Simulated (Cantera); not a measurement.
What does this Cantera script print?

```python
import numpy as np
import cantera as ct

gas_names = [...]  # 123 gases of nasa_gas.yaml made of C, H, O, Si
cond_names = """
    C(gr) C6H6(L) C7H8(L) C8H18(L),n-octa H2O(s) H2O(L) Si(cr) Si(L) SiC(b) SiO2(Lqz) SiO2(hqz) SiO2(L)
""".split()


# ... load() reads the species with a 1 bar reference pressure and builds the phases ...
atoms = {
    'SiC': {'Si': 1, 'C': 1},
    'CO2': {'C': 1, 'O': 2},
    'H2': {'H': 2},
}
top_T = {'C(gr)': 4500, 'SiC(b)': 3050}  # K; cautious upper limits of use, not melting points


# ... equilibrate(T, P, feed) seeds the gas with the atoms and calls Mixture.equilibrate('TP', solver="vcs", rtol=1e-11, max_steps=5000) ...
results = []
P = 9300  # Pa
for T in [925, 1000, 1075, 1150, 1225, 1300, 1375, 1450, 1525, 1600, 1675]:
    for m in [0.56, 0.72, 0.92, 1.2, 1.5, 1.9, 2.5, 3.2, 4.1]:
        feed = {'SiC': 1, 'CO2': m, 'H2': 650}  # mol
        mix = equilibrate(T, P, feed)
        results.append((T, P, feed, dict(zip(mix.species_names, mix.species_moles))))

for T, P, feed, n in results:
    print(f"{T:7g} {feed['CO2']:10.4g}  " + (" + ".join(c for c in cond_names if n.get(c, 0) > 1e-12) or "gas only"))
```

It prints:

```
    925       0.56  SiC(b) + SiO2(hqz)
    925       0.72  SiC(b) + SiO2(hqz)
    925       0.92  SiC(b) + SiO2(hqz)
    925        1.2  SiO2(hqz)
    925        1.5  SiO2(hqz)
    925        1.9  SiO2(hqz)
    925        2.5  SiO2(hqz)
    925        3.2  SiO2(hqz)
    925        4.1  SiO2(hqz)
   1000       0.56  SiC(b) + SiO2(hqz)
   1000       0.72  SiC(b) + SiO2(hqz)
   1000       0.92  SiC(b) + SiO2(hqz)
   1000        1.2  SiO2(hqz)
   1000        1.5  SiO2(hqz)
   1000        1.9  SiO2(hqz)
   1000        2.5  SiO2(hqz)
   1000        3.2  SiO2(hqz)
   1000        4.1  SiO2(hqz)
   1075       0.56  SiC(b) + SiO2(hqz)
   1075       0.72  SiC(b) + SiO2(hqz)
   1075       0.92  SiC(b) + SiO2(hqz)
   1075        1.2  SiO2(hqz)
   1075        1.5  SiO2(hqz)
   1075        1.9  SiO2(hqz)
   1075        2.5  SiO2(hqz)
   1075        3.2  SiO2(hqz)
   1075        4.1  SiO2(hqz)
   1150       0.56  SiC(b) + SiO2(hqz)
   1150       0.72  SiC(b) + SiO2(hqz)
   1150       0.92  C(gr) + SiC(b) + SiO2(hqz)
   1150        1.2  C(gr) + SiO2(hqz)
   1150        1.5  C(gr) + SiO2(hqz)
   1150        1.9  SiO2(hqz)
   1150        2.5  SiO2(hqz)
   1150        3.2  SiO2(hqz)
   1150        4.1  SiO2(hqz)
   1225       0.56  SiC(b) + SiO2(hqz)
   1225       0.72  SiC(b) + SiO2(hqz)
   1225       0.92  SiC(b) + SiO2(hqz)
   1225        1.2  C(gr) + SiC(b) + SiO2(hqz)
   1225        1.5  C(gr) + SiO2(hqz)
   1225        1.9  C(gr) + SiO2(hqz)
   1225        2.5  SiO2(hqz)
   1225        3.2  SiO2(hqz)
   1225        4.1  SiO2(hqz)
   1300       0.56  SiC(b) + SiO2(hqz)
   1300       0.72  SiC(b) + SiO2(hqz)
   1300       0.92  SiC(b) + SiO2(hqz)
   1300        1.2  SiC(b) + SiO2(hqz)
   1300        1.5  SiC(b) + SiO2(hqz)
   1300        1.9  SiC(b) + SiO2(hqz)
   1300        2.5  SiC(b) + SiO2(hqz)
   1300        3.2  SiO2(hqz)
   1300        4.1  SiO2(hqz)
   1375       0.56  SiC(b) + SiO2(hqz)
   1375       0.72  SiC(b) + SiO2(hqz)
   1375       0.92  SiC(b) + SiO2(hqz)
   1375        1.2  SiC(b) + SiO2(hqz)
   1375        1.5  SiC(b) + SiO2(hqz)
   1375        1.9  SiC(b) + SiO2(hqz)
   1375        2.5  SiC(b) + SiO2(hqz)
   1375        3.2  SiO2(hqz)
   1375        4.1  SiO2(hqz)
   1450       0.56  SiC(b)
   1450       0.72  SiC(b)
   1450       0.92  SiC(b) + SiO2(hqz)
   1450        1.2  SiC(b) + SiO2(hqz)
   1450        1.5  SiC(b) + SiO2(hqz)
   1450        1.9  SiC(b) + SiO2(hqz)
   1450        2.5  SiC(b) + SiO2(hqz)
   1450        3.2  SiO2(hqz)
   1450        4.1  SiO2(hqz)
   1525       0.56  SiC(b)
   1525       0.72  SiC(b)
   1525       0.92  SiC(b)
   1525        1.2  SiC(b)
   1525        1.5  SiC(b)
   1525        1.9  SiC(b)
   1525        2.5  SiO2(hqz)
   1525        3.2  SiO2(hqz)
   1525        4.1  SiO2(hqz)
   1600       0.56  SiC(b)
   1600       0.72  SiC(b)
   1600       0.92  SiC(b)
   1600        1.2  SiC(b)
   1600        1.5  SiC(b)
   1600        1.9  SiC(b)
   1600        2.5  SiO2(hqz)
   1600        3.2  SiO2(hqz)
   1600        4.1  SiO2(hqz)
   1675       0.56  SiC(b)
   1675       0.72  SiC(b)
   1675       0.92  SiC(b)
   1675        1.2  SiC(b)
   1675        1.5  SiC(b)
   1675        1.9  SiC(b)
   1675        2.5  gas only
   1675        3.2  SiO2(hqz)
   1675        4.1  SiO2(hqz)
```

Method: chemical equilibrium by Gibbs-energy minimisation in Cantera with the NASA 1993 tables (ideal gas, pure condensed phases). Mutual solubility and eutectic melting of coexisting phases are not modelled. The tables hold silica as quartz up to 1696 K and as liquid above; real silica turns to tridymite and cristobalite and melts near 1996 K.
